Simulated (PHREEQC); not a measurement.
PHREEQC input (ion-association model, phreeqc.dat):

```
SOLUTION_MASTER_SPECIES
  Tma  Tma+  0  Tma  74.145  # tetramethylammonium, taken as a free cation
SOLUTION_SPECIES
  Tma+ = Tma+
    -log_k 0
    -gamma 4.0 0
SOLUTION 1
  temp 20
  units mol/kgw
  pH 7 charge
  F 0.3725
  Tma 0.0025
END
```

Output (species under 1e-10 mol/kgw left out):

```
Initial solution 1.

-----------------------------Solution composition------------------------------

	Elements           Molality       Moles

	F                 3.725e-01   3.725e-01
	Tma               2.500e-03   2.500e-03

----------------------------Description of solution----------------------------

                                       pH  =   1.649      Charge balance
                                       pe  =   4.000
    Specific Conductance (µS/cm,  20°C)  = 7671
                        Density (g/cm³)  =   1.00147
                               Volume (L)  =   1.00615
                        Activity of water  =   0.993
                 Ionic strength (mol/kgw)  =   2.804e-02
                       Mass of water (kg)  =   1.000e+00
                 Total alkalinity (eq/kg)  =  -3.700e-01
                       Temperature (°C)  =  20.00
                  Electrical balance (eq)  =  -4.422e-12
 Percent error, 100*(Cat-|An|)/(Cat+|An|)  =  -0.00
                               Iterations  =   9
                                  Total H  = 1.113824e+02
                                  Total O  = 5.550622e+01

----------------------------Distribution of species----------------------------

                                               Log       Log       Log    mole V
   Species          Molality    Activity  Molality  Activity     Gamma  cm³/mol

   H+              2.554e-02   2.242e-02    -1.593    -1.649    -0.057      0.00
   H2O             5.551e+01   9.935e-01     1.744    -0.003     0.000     18.05
F             3.725e-01
   HF              3.291e-01   3.312e-01    -0.483    -0.480     0.003     12.26
   HF2-            1.536e-02   1.313e-02    -1.814    -1.882    -0.068     21.93
   F-              1.268e-02   1.077e-02    -1.897    -1.968    -0.071     -1.26
Tma           2.500e-03
   Tma+            2.500e-03   2.131e-03    -2.602    -2.672    -0.069     (0)

------------------------------Saturation indices-------------------------------

  Phase               SI** log IAP   log K(293 K,   1 atm)

  H2(g)           -11.34    -14.43   -3.09  H2
  H2O(g)           -1.64     -0.00    1.63  H2O
  O2(g)           -62.32    -65.17   -2.85  O2

**For a gas, SI = log10(fugacity). Fugacity = pressure * phi / 1 atm.
  For ideal gases, phi = 1.
```

This is a speciation only: nothing precipitates in the calculation. (CH3)4N+ isn't in the database: it is added as a free cation with an ion size of 4 Å. Rows of some solids may be left out of the saturation table. The pe isn't typed and stays at its default of 4, so the indices of metals, sulfur and redox gases mean little. The printed conductance leaves out ions that have no diffusion coefficient in the database.
